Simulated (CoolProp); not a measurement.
A single-stage vapour-compression cycle with the fluid: evaporating at 249.15 K (dew point), condensing at 319.15 K (bubble point), superheat 5 K, subcooling 8 K, compressor efficiency 0.8, no pressure losses. The same conditions are run with several fluids, on thermodynamics alone (safety and materials aside).

Values from CoolProp's reference Helmholtz-energy equation of state of each fluid (R152A: Outcalt 1996; isobutene: Lemmon 2005; R22: Kamei 1995; R507A: Lemmon 2003; R142b: Lemmon 2006; CF3OCH3 (HFE-143m): Akasaka 2012). Blends and air are pseudo-pure fits.

```
fluid               cooling COP  pressure ratio  discharge temperature (K)  refrigerating effect (kJ/kg)  volumetric capacity (kJ/m³)
------------------  -----------  --------------  -------------------------  ----------------------------  ---------------------------
R152A                      2.23            10.5                      365.2                           227                          750
isobutene            (withheld)            11.1                      339.9                    (withheld)                          366
R22                        2.15            8.44                 (withheld)                    (withheld)                         1380
R507A                      1.86            7.97                      339.9                          97.4                   (withheld)
R142b                (withheld)            11.6                      347.0                           156                          405
CF3OCH3 (HFE-143m)         2.10            10.2                      338.3                           131                          645
```

Task: What belongs in the gaps?

Result: 
- isobutene, cooling COP: 2.24
- isobutene, refrigerating effect (kJ/kg): 272
- R22, discharge temperature (K): 376.3
- R22, refrigerating effect (kJ/kg): 152
- R507A, volumetric capacity (kJ/m³): 1340
- R142b, cooling COP: 2.25
